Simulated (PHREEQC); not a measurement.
PHREEQC input (ion-association model, wateq4f.dat):

```
SOLUTION 1
  temp 5.3
  units mmol/kgw
  pH 3.96
  pe 8.1
  Na 3.73
  K 0.00209
  Ca 1.64
  Mg 3.21
  Cl 1.57
  S(6) 6.28
  F 0.00958
  N(5) 0.00567
  Cu(2) 0.115
  Mn(2) 0.00141
END
```

Output (species under 1e-08 mol/kgw left out):

```
Initial solution 1.

-----------------------------Solution composition------------------------------

	Elements           Molality       Moles

	Ca                1.640e-03   1.640e-03
	Cl                1.570e-03   1.570e-03
	Cu(2)             1.150e-04   1.150e-04
	F                 9.580e-06   9.580e-06
	K                 2.090e-06   2.090e-06
	Mg                3.210e-03   3.210e-03
	Mn(2)             1.410e-06   1.410e-06
	N(5)              5.670e-06   5.670e-06
	Na                3.730e-03   3.730e-03
	S(6)              6.280e-03   6.280e-03

----------------------------Description of solution----------------------------

                                       pH  =   3.960
                                       pe  =   8.100
                        Activity of water  =   1.000
                 Ionic strength (mol/kgw)  =   2.095e-02
                       Mass of water (kg)  =   1.000e+00
                 Total alkalinity (eq/kg)  =  -1.491e-04
                       Temperature (°C)  =   5.30
                  Electrical balance (eq)  =  -3.312e-04
 Percent error, 100*(Cat-|An|)/(Cat+|An|)  =  -1.40
                               Iterations  =   4
                                  Total H  = 1.110126e+02
                                  Total O  = 5.553135e+01

----------------------------Distribution of species----------------------------

                                               Log       Log       Log    mole V
   Species          Molality    Activity  Molality  Activity     Gamma  cm³/mol

   H+              1.231e-04   1.096e-04    -3.910    -3.960    -0.050      0.00
   H2O             5.551e+01   9.997e-01     1.744    -0.000     0.000     18.02
Ca            1.640e-03
   Ca+2            1.269e-03   7.503e-04    -2.896    -3.125    -0.228     (0)
   CaSO4           3.706e-04   3.724e-04    -3.431    -3.429     0.002     (0)
   CaHSO4+         2.257e-07   1.969e-07    -6.646    -6.706    -0.059     (0)
   CaF+            3.219e-08   2.824e-08    -7.492    -7.549    -0.057     (0)
Cl            1.570e-03
   Cl-             1.570e-03   1.364e-03    -2.804    -2.865    -0.061     (0)
   CuCl+           7.826e-08   6.813e-08    -7.106    -7.167    -0.060     (0)
Cu(2)         1.150e-04
   Cu+2            8.717e-05   5.214e-05    -4.060    -4.283    -0.223     (0)
   CuSO4           2.774e-05   2.788e-05    -4.557    -4.555     0.002     (0)
   CuCl+           7.826e-08   6.813e-08    -7.106    -7.167    -0.060     (0)
F             9.580e-06
   F-              8.142e-06   7.068e-06    -5.089    -5.151    -0.061     (0)
   HF              8.239e-07   8.279e-07    -6.084    -6.082     0.002     (0)
   MgF+            5.627e-07   4.912e-07    -6.250    -6.309    -0.059     (0)
   CaF+            3.219e-08   2.824e-08    -7.492    -7.549    -0.057     (0)
   NaF             1.302e-08   1.308e-08    -7.885    -7.883     0.002     (0)
K             2.090e-06
   K+              2.060e-06   1.789e-06    -5.686    -5.747    -0.061     (0)
   KSO4-           3.006e-08   2.636e-08    -7.522    -7.579    -0.057     (0)
Mg            3.210e-03
   Mg+2            2.577e-03   1.541e-03    -2.589    -2.812    -0.223     (0)
   MgSO4           6.327e-04   6.358e-04    -3.199    -3.197     0.002     (0)
   MgF+            5.627e-07   4.912e-07    -6.250    -6.309    -0.059     (0)
Mn(2)         1.410e-06
   Mn+2            1.157e-06   6.923e-07    -5.937    -6.160    -0.223     (0)
   MnSO4           2.482e-07   2.494e-07    -6.605    -6.603     0.002     (0)
N(5)          5.670e-06
   NO3-            5.670e-06   4.908e-06    -5.246    -5.309    -0.063     (0)
Na            3.730e-03
   Na+             3.681e-03   3.216e-03    -2.434    -2.493    -0.059     (0)
   NaSO4-          4.872e-05   4.272e-05    -4.312    -4.369    -0.057     (0)
   NaF             1.302e-08   1.308e-08    -7.885    -7.883     0.002     (0)
S(6)          6.280e-03
   SO4-2           5.175e-03   3.029e-03    -2.286    -2.519    -0.233     (0)
   MgSO4           6.327e-04   6.358e-04    -3.199    -3.197     0.002     (0)
   CaSO4           3.706e-04   3.724e-04    -3.431    -3.429     0.002     (0)
   NaSO4-          4.872e-05   4.272e-05    -4.312    -4.369    -0.057     (0)
   CuSO4           2.774e-05   2.788e-05    -4.557    -4.555     0.002     (0)
   HSO4-           2.500e-05   2.182e-05    -4.602    -4.661    -0.059     (0)
   MnSO4           2.482e-07   2.494e-07    -6.605    -6.603     0.002     (0)
   CaHSO4+         2.257e-07   1.969e-07    -6.646    -6.706    -0.059     (0)
   KSO4-           3.006e-08   2.636e-08    -7.522    -7.579    -0.057     (0)

------------------------------Saturation indices-------------------------------

  Phase               SI** log IAP   log K(278 K,   1 atm)

  Antlerite        -7.82      0.47    8.29  Cu3(OH)4SO4
  Atacamite        -7.86      0.45    8.31  Cu2(OH)3Cl
  Birnessite      -17.72     25.88   43.60  MnO2
  Brochantite     -11.23      4.11   15.34  Cu4(OH)6SO4
  Brucite         -13.14      5.11   18.25  Mg(OH)2
  Chalcanthite     -4.09     -6.80   -2.71  CuSO4:5H2O
  Cu(OH)2          -5.79      3.64    9.43  Cu(OH)2
  Cu2(OH)3NO3     -12.13     -2.00   10.14  Cu2(OH)3NO3
  CuF2            -14.66    -14.58    0.07  CuF2
  CuF2:2H2O       -10.22    -14.58   -4.36  CuF2:2H2O
  CuOCuSO4        -16.54     -3.16   13.37  CuO:CuSO4
  CuSO4           -10.75     -6.80    3.95  CuSO4
  Epsomite         -3.05     -5.33   -2.29  MgSO4:7H2O
  Fluorite         -2.56    -13.43  -10.87  CaF2
  Gypsum           -1.04     -5.64   -4.60  CaSO4:2H2O
  H2(g)           -24.12    -27.18   -3.06  H2
  H2O(g)           -2.06     -0.00    2.06  H2O
  Halite           -6.89     -5.36    1.53  NaCl
  Hausmannite     -36.85     29.40   66.25  Mn3O4
  Langite         -14.73      4.11   18.84  Cu4(OH)6SO4:H2O
  Manganite       -11.52     13.82   25.34  MnOOH
  Melanothallite  -14.38    -10.01    4.37  CuCl2
  Mirabilite       -5.41     -7.51   -2.10  Na2SO4:10H2O
  MnCl2:4H2O      -13.70    -11.89    1.81  MnCl2:4H2O
  MnSO4           -12.15     -8.68    3.47  MnSO4
  Nsutite         -16.68     25.88   42.56  MnO2
  O2(g)           -42.11    -44.83   -2.72  O2
  Portlandite     -19.61      4.80   24.41  Ca(OH)2
  Pyrochroite     -13.44      1.76   15.20  Mn(OH)2
  Pyrolusite      -18.88     25.88   44.76  MnO2
  Tenorite         -4.77      3.64    8.41  CuO
  Thenardite       -7.35     -7.50   -0.15  Na2SO4

**For a gas, SI = log10(fugacity). Fugacity = pressure * phi / 1 atm.
  For ideal gases, phi = 1.
```

No solid was allowed to form. Complexes and solids missing from the database can't appear. Away from 25 °C the constants follow the database's enthalpies or fits; those with neither stay at their 25 °C values. Rows of some solids may be left out of the saturation table. Solids whose constants lack an enthalpy keep their 25 °C log K in the table.
